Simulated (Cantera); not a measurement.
**Stirred combustor or abatement burner**

A perfectly stirred reactor is fed with 7.13 % C₂H₄, 19.5 % O₂, 73.4 % N₂, at 5.40 bar; it is adiabatic with a 600 K inlet, and is followed from long to short residence time, starting on the burning branch (τ in s: 0.34, 0.12, 0.039, 0.013, 0.0046, 0.0016, 0.00053, 0.00018, 6.2e-05).

Computed with Cantera and GRI-Mech 3.0 (53 species, 325 reactions). GRI-Mech 3.0 was tuned for natural gas; its chemistry of ethylene as a main component is partial and can be far from experiment.

| τ (s) | T (K) | x C₂H₄ | x O₂ | x OH | x NO₂ | x CH₂ | x CH₄ | x H₂O |
|---|---|---|---|---|---|---|---|---|
| 0.34 | 2584 | 4.23e-8 | 0.00338 | 0.00494 | 7.64e-7 | 6.73e-9 | 6.00e-9 | 0.127 |
| 0.12 | 2584 | 1.19e-7 | 0.00342 | 0.00496 | 7.57e-7 | 1.90e-8 | 1.68e-8 | 0.127 |
| 0.039 | 2583 | 3.63e-7 | 0.00352 | 0.00502 | 7.36e-7 | 5.77e-8 | 5.00e-8 | 0.127 |
| 0.013 | 2580 | 1.05e-6 | 0.00381 | 0.00520 | 6.88e-7 | 1.68e-7 | 1.37e-7 | 0.127 |
| 0.0046 | 2570 | 2.79e-6 | 0.00444 | 0.00557 | 6.11e-7 | 4.41e-7 | 3.21e-7 | 0.126 |
| 0.0016 | 2548 | 7.08e-6 | 0.00573 | 0.00627 | 5.16e-7 | 1.10e-6 | 6.54e-7 | 0.125 |
| 0.00053 | 2502 | 1.75e-5 | 0.00808 | 0.00742 | 4.07e-7 | 2.56e-6 | 1.19e-6 | 0.122 |
| 0.00018 | 2431 | 4.07e-5 | 0.0115 | 0.00877 | 2.87e-7 | 5.37e-6 | 2.14e-6 | 0.118 |
| 6.2e-5 | 2338 | 9.59e-5 | 0.0158 | 0.00986 | 1.82e-7 | 1.07e-5 | 4.55e-6 | 0.114 |
x: mole fraction; the columns are a selection and need not sum to one.
